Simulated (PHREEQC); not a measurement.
Solution (25 °C): 0.66 mmol/kgw MgCl2, 0.128 mmol/kgw NaHCO3 and 22 mmol/kgw KCl. Closed to the air; pH follows from the charge balance.

The numbers come from PHREEQC with the Pitzer model, pitzer.dat.

Task: Give the saturation index SI = log(IAP/K) of Sylvite (KCl), Magnesite (MgCO3), Brucite (Mg(OH)2), before anything precipitates. Which could form?

Result: Sylvite -4.32; Magnesite -1.91; Brucite -4.54. All of them are undersaturated. (pH 8.01.)
